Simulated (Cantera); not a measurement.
## Reactions in the system C-K-O

Cantera with NASA thermochemical tables; ideal gases at 1 bar, condensed phases pure. Values are per mole of reaction as written; species without (g) are pure solids or liquids, kept so even where they would boil at 1 bar.

2 K(g) + 2 O(g) + CO(g) ⇌ K2CO3

| T (K) | ΔH° (kJ) | ΔS° (J/K) | ΔG° (kJ) | log10 K |
|---|---|---|---|---|
| 750 | -1703.6 | -663.1 | -1206.3 | 84.01 |
| 850 | -1698.1 | -656.2 | -1140.3 | 70.07 |
| 950 | -1691.8 | -649.2 | -1075.0 | 59.11 |
| 1050 | -1684.5 | -642.0 | -1010.5 | 50.27 |
| 1150 | -1676.4 | -634.6 | -946.6 | 43.00 |
